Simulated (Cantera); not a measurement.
Input (Python, Cantera) and output of one run.

```python
import numpy as np
import cantera as ct

gas_names = """
    C CH CH2 CH3 CH2OH CH3O CH4 CH3OH CO CO2 COOH C2 C2H CHCO,ketyl C2H2,acetylene C2H2,vinylidene
    CH2CO,ketene C2H3,vinyl CH3CO,acetyl C2H4 C2H4O,ethylen CH3CHO,ethanal CH3COOH (HCOOH)2 C2H5 C2H6
    CH3OCH3 C2H5OH C2O C3 C3H3,propargyl C3H4,allene C3H4,propyne C3H4,cyclo- C3H5,allyl C3H6,propylene
    C3H6,cyclo- C3H6O C3H7,n-propyl C3H7,i-propyl C3H8 C3H8O,1propanol C3H8O,2propanol C3O2 C4 C4H2
    C4H4,1,3-cyclo- C4H6,butadiene C4H6,2-butyne C4H6,cyclo- C4H8,1-butene C4H8,cis2-buten
    C4H8,tr2-butene C4H8,isobutene C4H8,cyclo- (CH3COOH)2 C4H9,n-butyl C4H9,i-butyl C4H9,s-butyl
    C4H9,t-butyl C4H10,isobutane C4H10,n-butane C5 C5H6,1,3cyclo- C5H8,cyclo- C5H10,1-pentene
    C5H10,cyclo- C5H11,pentyl C5H11,t-pentyl C5H12,n-pentane C5H12,i-pentane CH3C(CH3)2CH3 C6H2
    C6H5,phenyl C6H5O,phenoxy C6H6 C6H5OH,phenol C6H10,cyclo- C6H12,1-hexene C6H12,cyclo- C6H13,n-hexyl
    C7H7,benzyl C7H8 C7H8O,cresol C7H14,1-heptene C7H15,n-heptyl C7H16,n-heptane C8H8,styrene
    C8H10,ethylbenz C8H16,1-octene C8H17,n-octyl C8H18,isooctane C8H18,n-octane C9H19,n-nonyl
    C10H8,naphthale C10H21,n-decyl C12H9,o-bipheny C12H10,bipheny H HCO HO2 H2 HCHO,formaldehy HCOOH H2O
    H2O2 O OH O2 O3 Si SiC SiC2 SiC4H12 SiH SiH2 SiH3 SiH4 SiO SiO2 Si2 Si2C Si3
""".split()
cond_names = """
    C(gr) C6H6(L) C7H8(L) C8H18(L),n-octa H2O(s) H2O(L) Si(cr) Si(L) SiC(b) SiO2(Lqz) SiO2(hqz) SiO2(L)
""".split()


def load(file, names, dense=False):
    # The tables refer to 1 bar. Condensed volumes are neglected.
    table = {s.name: s for s in ct.Species.list_from_file(file)}
    out = []
    for n in names:
        d = dict(table[n].input_data)
        d["thermo"] = dict(d["thermo"], **{"reference-pressure": 1e5})
        if dense:
            d["equation-of-state"] = {"model": "constant-volume", "density": "1e6 g/cm^3"}
        out.append(ct.Species.from_dict(d))
    return out


gas = ct.Solution(thermo="ideal-gas", species=load("nasa_gas.yaml", gas_names))
cond = {s.name: ct.Solution(thermo="fixed-stoichiometry", species=[s], name=s.name)
        for s in load("nasa_condensed.yaml", cond_names, dense=True)}
atoms = {
    'SiC': {'Si': 1, 'C': 1},
    'O2': {'O': 2},
    'H2': {'H': 2},
}
top_T = {'C(gr)': 4500, 'SiC(b)': 3050}  # K; cautious upper limits of use, not melting points


def equilibrate(T, P, feed):
    n = {}
    for name, mol in feed.items():
        for a, k in atoms[name].items():
            n[a] = n.get(a, 0.0) + k * mol
    gas.TPX = T, P, n
    mass = sum(n.values()) * gas.mean_molecular_weight
    gas.equilibrate("TP")
    valid = [c for c in cond.values() if c.min_temp <= T <= top_T.get(c.name, c.max_temp)]
    mix = ct.Mixture([(gas, mass / gas.mean_molecular_weight)] + [(c, 0.0) for c in valid])
    mix.T, mix.P = T, P
    mix.equilibrate("TP", solver="vcs", rtol=1e-11, max_steps=5000)
    return mix


results = []
feed = {'SiC': 1, 'O2': 0.11, 'H2': 41}  # mol
for P in [0.1, 0.75, 5.6, 42, 320, 2400, 18000, 130000, 1000000]:
    for T in [925, 975, 1025, 1075, 1125, 1175, 1225, 1275, 1325, 1375, 1425]:
        mix = equilibrate(T, P, feed)
        results.append((T, P, feed, dict(zip(mix.species_names, mix.species_moles))))

for T, P, feed, n in results:
    print(f"{T:7g} {P:10.4g}  " + (" + ".join(c for c in cond_names if n.get(c, 0) > 1e-12) or "gas only"))
```

Result:

```
    925        0.1  SiC(b) + SiO2(hqz)
    975        0.1  SiC(b) + SiO2(hqz)
   1025        0.1  SiC(b) + SiO2(hqz)
   1075        0.1  SiC(b) + SiO2(hqz)
   1125        0.1  SiC(b)
   1175        0.1  SiC(b)
   1225        0.1  SiC(b)
   1275        0.1  SiC(b)
   1325        0.1  SiC(b)
   1375        0.1  SiC(b)
   1425        0.1  SiC(b)
    925       0.75  C(gr) + SiC(b) + SiO2(hqz)
    975       0.75  SiC(b) + SiO2(hqz)
   1025       0.75  SiC(b) + SiO2(hqz)
   1075       0.75  SiC(b) + SiO2(hqz)
   1125       0.75  SiC(b) + SiO2(hqz)
   1175       0.75  SiC(b)
   1225       0.75  SiC(b)
   1275       0.75  SiC(b)
   1325       0.75  SiC(b)
   1375       0.75  SiC(b)
   1425       0.75  SiC(b)
    925        5.6  C(gr) + SiC(b) + SiO2(hqz)
    975        5.6  C(gr) + SiC(b) + SiO2(hqz)
   1025        5.6  SiC(b) + SiO2(hqz)
   1075        5.6  SiC(b) + SiO2(hqz)
   1125        5.6  SiC(b) + SiO2(hqz)
   1175        5.6  SiC(b) + SiO2(hqz)
   1225        5.6  SiC(b)
   1275        5.6  SiC(b)
   1325        5.6  SiC(b)
   1375        5.6  SiC(b)
   1425        5.6  SiC(b)
    925         42  C(gr) + SiC(b) + SiO2(hqz)
    975         42  C(gr) + SiC(b) + SiO2(hqz)
   1025         42  C(gr) + SiC(b) + SiO2(hqz)
   1075         42  SiC(b) + SiO2(hqz)
   1125         42  SiC(b) + SiO2(hqz)
   1175         42  SiC(b) + SiO2(hqz)
   1225         42  SiC(b) + SiO2(hqz)
   1275         42  SiC(b)
   1325         42  SiC(b)
   1375         42  SiC(b)
   1425         42  SiC(b)
    925        320  C(gr) + SiC(b) + SiO2(hqz)
    975        320  C(gr) + SiC(b) + SiO2(hqz)
   1025        320  C(gr) + SiC(b) + SiO2(hqz)
   1075        320  C(gr) + SiC(b) + SiO2(hqz)
   1125        320  SiC(b) + SiO2(hqz)
   1175        320  SiC(b) + SiO2(hqz)
   1225        320  SiC(b) + SiO2(hqz)
   1275        320  SiC(b) + SiO2(hqz)
   1325        320  SiC(b) + SiO2(hqz)
   1375        320  SiC(b)
   1425        320  SiC(b)
    925       2400  SiC(b) + SiO2(hqz)
    975       2400  SiC(b) + SiO2(hqz)
   1025       2400  C(gr) + SiC(b) + SiO2(hqz)
   1075       2400  C(gr) + SiC(b) + SiO2(hqz)
   1125       2400  C(gr) + SiC(b) + SiO2(hqz)
   1175       2400  C(gr) + SiC(b) + SiO2(hqz)
   1225       2400  SiC(b) + SiO2(hqz)
   1275       2400  SiC(b) + SiO2(hqz)
   1325       2400  SiC(b) + SiO2(hqz)
   1375       2400  SiC(b) + SiO2(hqz)
   1425       2400  SiC(b) + SiO2(hqz)
    925    1.8e+04  SiC(b) + SiO2(hqz)
    975    1.8e+04  SiC(b) + SiO2(hqz)
   1025    1.8e+04  SiC(b) + SiO2(hqz)
   1075    1.8e+04  SiC(b) + SiO2(hqz)
   1125    1.8e+04  SiC(b) + SiO2(hqz)
   1175    1.8e+04  SiC(b) + SiO2(hqz)
   1225    1.8e+04  SiC(b) + SiO2(hqz)
   1275    1.8e+04  SiC(b) + SiO2(hqz)
   1325    1.8e+04  SiC(b) + SiO2(hqz)
   1375    1.8e+04  SiC(b) + SiO2(hqz)
   1425    1.8e+04  SiC(b) + SiO2(hqz)
    925    1.3e+05  SiC(b) + SiO2(hqz)
    975    1.3e+05  SiC(b) + SiO2(hqz)
   1025    1.3e+05  SiC(b) + SiO2(hqz)
   1075    1.3e+05  SiC(b) + SiO2(hqz)
   1125    1.3e+05  SiC(b) + SiO2(hqz)
   1175    1.3e+05  SiC(b) + SiO2(hqz)
   1225    1.3e+05  SiC(b) + SiO2(hqz)
   1275    1.3e+05  SiC(b) + SiO2(hqz)
   1325    1.3e+05  SiC(b) + SiO2(hqz)
   1375    1.3e+05  SiC(b) + SiO2(hqz)
   1425    1.3e+05  SiC(b) + SiO2(hqz)
    925      1e+06  SiC(b) + SiO2(hqz)
    975      1e+06  SiC(b) + SiO2(hqz)
   1025      1e+06  SiC(b) + SiO2(hqz)
   1075      1e+06  SiC(b) + SiO2(hqz)
   1125      1e+06  SiC(b) + SiO2(hqz)
   1175      1e+06  SiC(b) + SiO2(hqz)
   1225      1e+06  SiC(b) + SiO2(hqz)
   1275      1e+06  SiC(b) + SiO2(hqz)
   1325      1e+06  SiC(b) + SiO2(hqz)
   1375      1e+06  SiC(b) + SiO2(hqz)
   1425      1e+06  SiC(b) + SiO2(hqz)
```

Equilibrium computed with Cantera from the NASA thermochemical tables; the gas is ideal and each condensed phase is pure. Mutual solubility and eutectic melting of coexisting phases are not modelled. The tables hold silica as quartz up to 1696 K and as liquid above; real silica turns to tridymite and cristobalite and melts near 1996 K.
